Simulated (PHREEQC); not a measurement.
Synthetic water in mg/kgw, 20 °C, pH 7.44, pe 12.3:

```tsv
constituent	mg/kgw
Na	36.1
K	18.4
Ca	346
Mg	34.1
Cl	117
S(6) as SO4	523
Alkalinity as HCO3	475
Br	3.52
Ba	2.75
B	0.369
Cu(2)	5.47
```

Valence states are taken as typed.

The numbers come from PHREEQC with the ion-association model, wateq4f.dat.

Each row changes one thing in this solution. This is a speciation only: nothing precipitates in the calculation.

| case | ionic strength (mol/kgw) | Mg+2 (mol/kgw) | CO2 (mol/kgw) | MgSO4 (mol/kgw) | CuCO3 (mol/kgw) | MgHCO3+ (mol/kgw) | SI of Cu(OH)2 (Cu(OH)2) | SI of Magnesite (MgCO3) |
|---|---|---|---|---|---|---|---|---|
| as made | 0.0300 | 0.00110 | 0.000532 | 0.000247 | 5.39e-5 | 5.00e-5 | +0.20 | -0.42 |
| K from 18.4 to 9.2 mg/kgw | 0.0299 | 0.00110 | 0.000532 | 0.000247 | 5.39e-5 | 5.00e-5 | +0.20 | -0.42 |
| pH from 7.44 to 6.94 at the same alkalinity | 0.0301 | 0.00110 | 0.00170 | 0.000247 | 5.28e-5 | 5.07e-5 | -0.31 | -0.91 |
| Mg from 34.1 to 68.2 mg/kgw | 0.0321 | 0.00223 | 0.000526 | 0.000467 | 5.37e-5 | 9.91e-5 | +0.21 | -0.12 |
| pH from 7.44 to 7.94 at the same alkalinity | 0.0298 | 0.00110 | 0.000163 | 0.000247 | 3.49e-5 | 4.82e-5 | +0.53 | +0.07 |

Some of these states are supersaturated (in Barite, Malachite, for instance). The database's constant for dissolved Cu(OH)2 is higher than later reviews accept.
